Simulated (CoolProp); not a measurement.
The numbers come from the reference Helmholtz-energy equation of state, Akasaka 2012 in CoolProp.

Task: For CF3OCH3 (HFE-143m), give the phase and the cp (kJ/(kg K)), cv (kJ/(kg K)) at 352.7 K and 0.752 bar; 248.2 K and 3.66 bar.

Result: 
- 352.7 K and 0.752 bar: gas; cp 1.02, cv 0.931
- 248.2 K and 3.66 bar: liquid; cp 1.34, cv 0.923
